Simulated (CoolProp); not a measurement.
The fluid at 183 K and 0.293 MPa (liquid) is heated at constant pressure to 233.3 K. The same conditions are run with several fluids, on thermodynamics alone (safety and materials aside).

Values from CoolProp's reference Helmholtz-energy equation of state of each fluid (C2F6 (R116): Lemmon 2006; tetrahydrofuran: Fiedler 2023; 1-butene: Lemmon 2005; CH2F2 (R32): Tillner-Roth 1997; R1233zd(E): Akasaka 2022).

| fluid | heat (kJ/kg) | final phase | final density (kg/m³) |
|---|---|---|---|
| C2F6 (R116) | 150 | gas | 22.5 |
| tetrahydrofuran | 75.3 | liquid | 952 |
| 1-butene | 99.8 | liquid | 663 |
| CH2F2 (R32) | 79.2 | liquid | 1180 |
| R1233zd(E) | 51.6 | liquid | 1410 |
